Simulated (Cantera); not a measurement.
Cantera run:

```python
import numpy as np
import cantera as ct

gas_names = """
    CL CLO CL2 Fe FeCL FeCL2 FeCL3 FeO Fe(OH)2 Fe2CL4 Fe2CL6 H HCL HOCL HO2 H2 H2O H2O2 O OH O2 O3
""".split()
cond_names = """
    Fe(a) Fe(c) Fe(d) Fe(L) FeCL2(s) FeCL2(L) FeCL3(s) FeCL3(L) FeO(s) FeO(L) Fe(OH)2(s) Fe(OH)3(s)
    Fe2O3(s) Fe3O4(s) H2O(s) H2O(L)
""".split()


# ... load() reads the species with a 1 bar reference pressure and builds the phases ...
atoms = {
    'Fe2O3': {'Fe': 2, 'O': 3},
    'HCl': {'H': 1, 'CL': 1},
}
top_T = {'Fe2O3(s)': 1830, 'Fe3O4(s)': 1870}  # K; cautious upper limits of use, not melting points


# ... equilibrate(T, P, feed) seeds the gas with the atoms and calls Mixture.equilibrate('TP', solver="vcs", rtol=1e-11, max_steps=5000) ...
results = []
feed = {'Fe2O3': 1, 'HCl': 9.3}  # mol
for P in [1, 3.6, 13, 46, 170, 600, 2200, 7700, 28000, 100000]:
    for T in [950, 1000, 1050, 1100, 1150, 1200, 1250, 1300, 1350, 1400, 1450, 1500, 1550]:
        mix = equilibrate(T, P, feed)
        results.append((T, P, feed, dict(zip(mix.species_names, mix.species_moles))))

for T, P, feed, n in results:
    print(f"{T:7g} {P:10.4g}  " + (" + ".join(c for c in cond_names if n.get(c, 0) > 1e-12) or "gas only"))
```

Output:

```
    950          1  Fe2O3(s)
   1000          1  Fe2O3(s)
   1050          1  Fe2O3(s)
   1100          1  Fe2O3(s)
   1150          1  Fe2O3(s)
   1200          1  Fe3O4(s)
   1250          1  Fe3O4(s)
   1300          1  Fe3O4(s)
   1350          1  Fe3O4(s)
   1400          1  Fe3O4(s)
   1450          1  Fe3O4(s)
   1500          1  Fe3O4(s)
   1550          1  gas only
    950        3.6  Fe2O3(s)
   1000        3.6  Fe2O3(s)
   1050        3.6  Fe2O3(s)
   1100        3.6  Fe2O3(s)
   1150        3.6  Fe2O3(s)
   1200        3.6  Fe2O3(s) + Fe3O4(s)
   1250        3.6  Fe3O4(s)
   1300        3.6  Fe3O4(s)
   1350        3.6  Fe3O4(s)
   1400        3.6  Fe3O4(s)
   1450        3.6  Fe3O4(s)
   1500        3.6  Fe3O4(s)
   1550        3.6  Fe3O4(s)
    950         13  Fe2O3(s)
   1000         13  Fe2O3(s)
   1050         13  Fe2O3(s)
   1100         13  Fe2O3(s)
   1150         13  Fe2O3(s)
   1200         13  Fe2O3(s)
   1250         13  Fe2O3(s) + Fe3O4(s)
   1300         13  Fe3O4(s)
   1350         13  Fe3O4(s)
   1400         13  Fe3O4(s)
   1450         13  Fe3O4(s)
   1500         13  Fe3O4(s)
   1550         13  Fe3O4(s)
    950         46  Fe2O3(s)
   1000         46  Fe2O3(s)
   1050         46  Fe2O3(s)
   1100         46  Fe2O3(s)
   1150         46  Fe2O3(s)
   1200         46  Fe2O3(s)
   1250         46  Fe2O3(s)
   1300         46  Fe3O4(s)
   1350         46  Fe3O4(s)
   1400         46  Fe3O4(s)
   1450         46  Fe3O4(s)
   1500         46  Fe3O4(s)
   1550         46  Fe3O4(s)
    950        170  Fe2O3(s)
   1000        170  Fe2O3(s)
   1050        170  Fe2O3(s)
   1100        170  Fe2O3(s)
   1150        170  Fe2O3(s)
   1200        170  Fe2O3(s)
   1250        170  Fe2O3(s)
   1300        170  Fe2O3(s)
   1350        170  Fe3O4(s)
   1400        170  Fe3O4(s)
   1450        170  Fe3O4(s)
   1500        170  Fe3O4(s)
   1550        170  Fe3O4(s)
    950        600  Fe2O3(s)
   1000        600  Fe2O3(s)
   1050        600  Fe2O3(s)
   1100        600  Fe2O3(s)
   1150        600  Fe2O3(s)
   1200        600  Fe2O3(s)
   1250        600  Fe2O3(s)
   1300        600  Fe2O3(s)
   1350        600  Fe2O3(s)
   1400        600  Fe3O4(s)
   1450        600  Fe3O4(s)
   1500        600  Fe3O4(s)
   1550        600  Fe3O4(s)
    950       2200  Fe2O3(s)
   1000       2200  Fe2O3(s)
   1050       2200  Fe2O3(s)
   1100       2200  Fe2O3(s)
   1150       2200  Fe2O3(s)
   1200       2200  Fe2O3(s)
   1250       2200  Fe2O3(s)
   1300       2200  Fe2O3(s)
   1350       2200  Fe2O3(s)
   1400       2200  Fe2O3(s)
   1450       2200  Fe3O4(s)
   1500       2200  Fe3O4(s)
   1550       2200  Fe3O4(s)
    950       7700  Fe2O3(s)
   1000       7700  Fe2O3(s)
   1050       7700  Fe2O3(s)
   1100       7700  Fe2O3(s)
   1150       7700  Fe2O3(s)
   1200       7700  Fe2O3(s)
   1250       7700  Fe2O3(s)
   1300       7700  Fe2O3(s)
   1350       7700  Fe2O3(s)
   1400       7700  Fe2O3(s)
   1450       7700  Fe2O3(s)
   1500       7700  Fe3O4(s)
   1550       7700  Fe3O4(s)
    950    2.8e+04  Fe2O3(s)
   1000    2.8e+04  Fe2O3(s)
   1050    2.8e+04  Fe2O3(s)
   1100    2.8e+04  Fe2O3(s)
   1150    2.8e+04  Fe2O3(s)
   1200    2.8e+04  Fe2O3(s)
   1250    2.8e+04  Fe2O3(s)
   1300    2.8e+04  Fe2O3(s)
   1350    2.8e+04  Fe2O3(s)
   1400    2.8e+04  Fe2O3(s)
   1450    2.8e+04  Fe2O3(s)
   1500    2.8e+04  Fe2O3(s)
   1550    2.8e+04  Fe3O4(s)
    950      1e+05  Fe2O3(s)
   1000      1e+05  Fe2O3(s)
   1050      1e+05  Fe2O3(s)
   1100      1e+05  Fe2O3(s)
   1150      1e+05  Fe2O3(s)
   1200      1e+05  Fe2O3(s)
   1250      1e+05  Fe2O3(s)
   1300      1e+05  Fe2O3(s)
   1350      1e+05  Fe2O3(s)
   1400      1e+05  Fe2O3(s)
   1450      1e+05  Fe2O3(s)
   1500      1e+05  Fe2O3(s)
   1550      1e+05  Fe2O3(s)
```

Equilibrium computed with Cantera from the NASA thermochemical tables; the gas is ideal and each condensed phase is pure. Mutual solubility and eutectic melting of coexisting phases are not modelled.
